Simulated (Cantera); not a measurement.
A perfectly stirred reactor is fed with 0.479 % C₂H₆, 3.74 % O₂, 95.8 % N₂, at 0.990 bar; it is held at 1275 K, and followed from long to short residence time.

Model: GRI-Mech 3.0 (53 species, 325 reactions), integrated in Cantera. The temperature is held fixed by assumption; the heat of reaction is taken as removed at once.

Task: Predict: x(C₂H₆) at τ = 2.00 s; x(O₂) at τ = 2.00 s; x(NO) at τ = 2.00 s; x(CH₄) at τ = 2.00 s; x(H₂) at τ = 2.00 s; x(C₂H₆) at τ = 39.0 ms; x(O₂) at τ = 39.0 ms; x(NO) at τ = 39.0 ms; x(CH₄) at τ = 39.0 ms; x(H₂) at τ = 39.0 ms.

Result: 
```json
{
  "x(C₂H₆) at τ = 2.00 s": "6.95e-7",
  "x(O₂) at τ = 2.00 s": "0.0206",
  "x(NO) at τ = 2.00 s": "8.70e-7",
  "x(CH₄) at τ = 2.00 s": "1.98e-8",
  "x(H₂) at τ = 2.00 s": "3.22e-6",
  "x(C₂H₆) at τ = 39.0 ms": "7.76e-6",
  "x(O₂) at τ = 39.0 ms": "0.0210",
  "x(NO) at τ = 39.0 ms": "2.19e-7",
  "x(CH₄) at τ = 39.0 ms": "7.76e-7",
  "x(H₂) at τ = 39.0 ms": "5.39e-5"
}
```
